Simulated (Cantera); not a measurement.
A perfectly stirred reactor is fed with CH4 : CO2 : N2 = 1 : 0.73 : 0.027 (molar parts), at 1.00 bar; it is held at 1673 K, and followed from long to short residence time.

Computed with Cantera and GRI-Mech 3.0 (53 species, 325 reactions).

Problem. Predict: x(CH4) at τ = 0.660 s; x(CO2) at τ = 0.660 s; x(CO) at τ = 0.660 s; x(C2H6) at τ = 0.660 s; x(CH4) at τ = 10.0 ms; x(CO2) at τ = 10.0 ms; x(CO) at τ = 10.0 ms; x(C2H6) at τ = 10.0 ms.

Solution. 
```json
{
 "x(CH4) at τ = 0.660 s": "0.0522",
 "x(CO2) at τ = 0.660 s": "0.0430",
 "x(CO) at τ = 0.660 s": "0.299",
 "x(C2H6) at τ = 0.660 s": "2.61e-5",
 "x(CH4) at τ = 10.0 ms": "0.345",
 "x(CO2) at τ = 10.0 ms": "0.318",
 "x(CO) at τ = 10.0 ms": "0.0418",
 "x(C2H6) at τ = 10.0 ms": "0.000888"
}
```
